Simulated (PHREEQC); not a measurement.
Predominance of As at 25 °C: total As 4e-06 mol/kgw, F 0.04, Br 0.0016, in an inert sodium salt; pH is set by adding NaOH or an inert acid, and the ionic strength runs from 0.13 to 0.28 mol/kgw over the map. No CO2 enters from the air. The second axis is pe, inside the stability field of water, with full redox equilibrium. Only these solids could form: Arsenolite, As_native.  Each point names the form that holds most of the As.

Equilibrium calculation in PHREEQC: ion-association model, wateq4f.dat.

**Question.** At pe = -3, how does the predominant form change with pH (grid from 4 to 13, step 1)?

**Answer.** As_native (solid) at pH 4 to 5; H3AsO3 (aq) at pH 6 to 8; HAsO4-2 at pH 9 to 11; AsO4-3 at pH 12 to 13.

**Question.** At pe = -2, how does the predominant form change with pH (grid from 3 to 13, step 1)?

**Answer.** As_native (solid) at pH 3 to 4; H3AsO3 (aq) at pH 5 to 8; HAsO4-2 at pH 9 to 11; AsO4-3 at pH 12 to 13.

Phases and species missing from the database can't appear, and slow reactions may keep a real system off this map.  Bromine and chlorine redox is not in the database.
